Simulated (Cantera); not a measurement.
What does this Cantera script print?

```python
import numpy as np
import cantera as ct

gas_names = """
    CCL4 FeCL3 FeCL2
""".split()
cond_names = """
    Fe(a) Fe(c) Fe(d) Fe(L) C(gr) FeCL3(s) FeCL3(L)
""".split()


# ... load() reads the species with a 1 bar reference pressure and builds the phases ...
species = {s.name: s for s in load("nasa_gas.yaml", gas_names) + load("nasa_condensed.yaml", cond_names)}
# Each term lists the table entries of one substance; the one whose range holds T is used.
reactions = {
    '4 Fe + 3 CCl4(g) = 3 C + 4 FeCl3(g)':
        [(-4, ['Fe(a)', 'Fe(c)', 'Fe(d)', 'Fe(L)']), (-3, ['CCL4']), (3, ['C(gr)']), (4, ['FeCL3'])],
    '4 FeCl2(g) + CCl4(g) = 4 FeCl3 + C':
        [(-4, ['FeCL2']), (-1, ['CCL4']), (4, ['FeCL3(s)', 'FeCL3(L)']), (1, ['C(gr)'])],
}


def pick(names, T):
    return next(species[n] for n in names if species[n].thermo.min_temp <= T <= species[n].thermo.max_temp)


results = []
for label, terms in reactions.items():
    print(label)
    print("     T/K   dH/kJ  dS/(J/K)   dG/kJ   log10 K")
    for T in [300, 425, 450, 475, 500, 525, 550, 575, 600, 625, 650]:
        used = [(nu, pick(names, T)) for nu, names in terms]
        dH = sum(nu * s.thermo.h(T) for nu, s in used) / 1e6
        dS = sum(nu * s.thermo.s(T) for nu, s in used) / 1e3
        dG = dH - T * dS / 1e3
        logK = -dG * 1e6 / (ct.gas_constant * T * np.log(10))
        results.append((label, T, dH, dS, dG, logK, [s.name for _, s in used]))
        print(f"{T:8g} {dH:8.1f} {dS:8.1f} {dG:8.1f} {logK:8.2f}")
```

Result:

```
4 Fe + 3 CCl4(g) = 3 C + 4 FeCl3(g)
     T/K   dH/kJ  dS/(J/K)   dG/kJ   log10 K
     300   -725.1    354.4   -831.5   144.77
     425   -728.2    346.1   -875.3   107.57
     450   -729.1    344.1   -883.9   102.60
     475   -730.0    342.0   -892.5    98.14
     500   -731.0    339.9   -901.0    94.13
     525   -732.1    337.8   -909.5    90.49
     550   -733.2    335.7   -917.9    87.17
     575   -734.4    333.6   -926.3    84.14
     600   -735.7    331.5   -934.6    81.36
     625   -737.0    329.4   -942.8    78.80
     650   -738.3    327.3   -951.1    76.43
4 FeCl2(g) + CCl4(g) = 4 FeCl3 + C
     T/K   dH/kJ  dS/(J/K)   dG/kJ   log10 K
     300   -937.7   -931.7   -658.2   114.59
     425   -925.5   -898.1   -543.8    66.83
     450   -922.3   -890.8   -521.4    60.52
     475   -918.8   -883.3   -499.2    54.90
     500   -915.1   -875.7   -477.3    49.86
     525   -911.1   -867.9   -455.5    45.32
     550   -907.0   -860.2   -433.9    41.20
     575   -902.9   -852.9   -412.5    37.47
     600   -725.4   -545.5   -398.1    34.66
     625   -720.2   -537.0   -384.6    32.14
     650   -715.0   -528.9   -371.3    29.83
```

Cantera with NASA thermochemical tables; ideal gases at 1 bar, condensed phases pure. Condensed species are held in their standard states even where they would react or evaporate.
